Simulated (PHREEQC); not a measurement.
Part of a PHREEQC output (ion-association model, phreeqc.dat) (species under 1e-09 mol/kgw left out):

```
Initial solution 1.

-----------------------------Solution composition------------------------------

	Elements           Molality       Moles

	Cl                6.900e-03   6.900e-03
	Cu(2)             3.300e-02   3.300e-02
	K                 6.900e-03   6.900e-03
	S(6)              6.300e-02   6.300e-02

----------------------------Description of solution----------------------------

                                       pH  =   1.572      Charge balance
                                       pe  =   4.000
    Specific Conductance (µS/cm,  25°C)  = 15384
                        Density (g/cm³)  =   1.00445
                               Volume (L)  =   1.00426
                        Activity of water  =   0.998
                 Ionic strength (mol/kgw)  =   1.243e-01
                       Mass of water (kg)  =   1.000e+00
                 Total alkalinity (eq/kg)  =  -6.000e-02
                       Temperature (°C)  =  25.00
                  Electrical balance (eq)  =   3.616e-12
 Percent error, 100*(Cat-|An|)/(Cat+|An|)  =   0.00
                               Iterations  =   8
                                  Total H  = 1.110724e+02
                                  Total O  = 5.575822e+01

----------------------------Distribution of species----------------------------

                                               Log       Log       Log    mole V
   Species          Molality    Activity  Molality  Activity     Gamma  cm³/mol

   H+              3.283e-02   2.680e-02    -1.484    -1.572    -0.088      0.00
   H2O             5.551e+01   9.978e-01     1.744    -0.001     0.000     18.07
Cl            6.900e-03
   Cl-             6.759e-03   5.075e-03    -2.170    -2.295    -0.124     18.37
   CuCl+           1.402e-04   1.056e-04    -3.853    -3.976    -0.123      1.00
   CuCl2           2.798e-07   2.879e-07    -6.553    -6.541     0.012     31.02
Cu(2)         3.300e-02
   Cu+2            2.055e-02   7.734e-03    -1.687    -2.112    -0.424    -25.89
   CuSO4           1.231e-02   1.267e-02    -1.910    -1.897     0.012     13.09
   CuCl+           1.402e-04   1.056e-04    -3.853    -3.976    -0.123      1.00
   CuCl2           2.798e-07   2.879e-07    -6.553    -6.541     0.012     31.02
   CuOH+           3.821e-09   2.879e-09    -8.418    -8.541    -0.123     (0)
K             6.900e-03
   K+              6.544e-03   4.895e-03    -2.184    -2.310    -0.126      9.27
   KSO4-           3.559e-04   2.759e-04    -3.449    -3.559    -0.111     34.41
S(6)          6.300e-02
   HSO4-           2.717e-02   2.090e-02    -1.566    -1.680    -0.114     40.57
   SO4-2           2.316e-02   8.022e-03    -1.635    -2.096    -0.460     15.72
   CuSO4           1.231e-02   1.267e-02    -1.910    -1.897     0.012     13.09
   KSO4-           3.559e-04   2.759e-04    -3.449    -3.559    -0.111     34.41

------------------------------Saturation indices-------------------------------

  Phase               SI** log IAP   log K(298 K,   1 atm)

  H2(g)           -11.19    -14.29   -3.10  H2
  H2O(g)           -1.50     -0.00    1.50  H2O
  O2(g)           -60.90    -63.79   -2.89  O2
  Sylvite          -5.50     -4.60    0.90  KCl

**For a gas, SI = log10(fugacity). Fugacity = pressure * phi / 1 atm.
  For ideal gases, phi = 1.
```

What share of the K does its main species hold, and what mean charge does dissolved K carry?

K+ holds 95 % of the K; over all its species the charge per K is 0.90.

No solid was allowed to form. Rows of some solids may be left out of the saturation table. The pe isn't typed and stays at its default of 4, so the indices of metals, sulfur and redox gases mean little.
